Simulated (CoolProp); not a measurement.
A single-stage vapour-compression cycle with diethyl ether: evaporating at 289.15 K (dew point), condensing at 339.15 K (bubble point), superheat 0 K, subcooling 0 K, compressor efficiency 0.85, no pressure losses. Each further row changes one setting.

Model: reference Helmholtz-energy equation of state, Thol 2014, in CoolProp.

```
case                              cooling COP  pressure ratio  discharge temperature (K)  refrigerating effect (kJ/kg)  volumetric capacity (kJ/m³)
--------------------------------  -----------  --------------  -------------------------  ----------------------------  ---------------------------
as stated                                3.90            5.51                      339.1                           254                          403
evaporating temperature 294.15 K         4.53            4.50                      339.1                           261                          501
condensing temperature 334.15 K          4.47            4.77                      334.1                           266                          423
subcooling 5 K                           4.09            5.51                      339.1                           266                          423
superheat 10 K                           3.98            5.51                      344.4                           271                          414
compressor efficiency 0.75               3.44            5.51                      339.1                           254                          403
```

The compression ends wet for: as stated; evaporating temperature 294.15 K; condensing temperature 334.15 K; subcooling 5 K; compressor efficiency 0.75.
